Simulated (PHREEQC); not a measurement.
Model water analysis in mg/L, 62 °C, pH 3.98, pe 9.3:

```tsv
constituent	mg/L
Na	37
K	38.3
Ca	206
Mg	15
Cl	61.5
S(6) as SO4	640
Fe(3)	55.6
Ba	1.07
Zn	1.08
```

Valence states are taken as typed.

The numbers come from PHREEQC with the ion-association model, phreeqc.dat.

No solid was allowed to form.

Question: What ionic strength, charge-balance error does the model give?

Answer: ionic strength 0.0211 mol/kgw; charge-balance error 1.8 %.

Question: In which forms is S present?

Answer: SO4-2 74 %, CaSO4 20 %, MgSO4 4.2 %, HSO4- 1.2 % of the S.

Examples of supersaturated solids here: Jarosite-K, Barite. Others may be too. Complexes and solids missing from the database can't appear. Constants without temperature data keep their 25 °C values here.
